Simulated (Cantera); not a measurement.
## (CH3)2SiCl2 + HCl + H2 (silicon carbide growth)

Feed: 1 mol (CH3)2SiCl2, 0.2 mol HCl, 1900 mol H2.

These are equilibrium values from Cantera (NASA tables, ideal gas, pure condensed phases), not measurements of a reactor. Candidate condensed phases: C, C6H6, C7H8, C8H18, Si, SiC; 109 gas species. The feed counts by its element totals alone. The tables' values for SiCl3 are old estimates. Equilibrium is a limit: real reactors are often held back by kinetics, nucleation or transport.

Stable condensed phases:

```
T in °C \ P in Pa
            100    240    560   1300   3200   7500  18000  42000 100000
   1850       A      A      A      A      A      B      B      B      B
   1800       A      A      A      A      B      B      B      B      B
   1750       A      A      A      B      B      B      B      B      B
   1700       A      A      B      B      B      B      B      B      B
   1650       C      B      B      B      B      B      B      B      B
   1600       D      D      B      B      B      B      B      B      B
   1550       D      D      D      D      D      D      B      B      B
   1500       D      D      D      D      D      D      D      B      B
   1450       D      D      D      D      D      D      D      B      B
   1400       D      D      D      D      D      D      D      B      B
   1350       D      D      D      D      D      D      D      B      B
   1300       D      D      D      D      D      D      D      B      B
   1250       D      D      D      D      D      D      D      B      B
```

A: gas only; B: SiC; C: C; D: C + SiC.
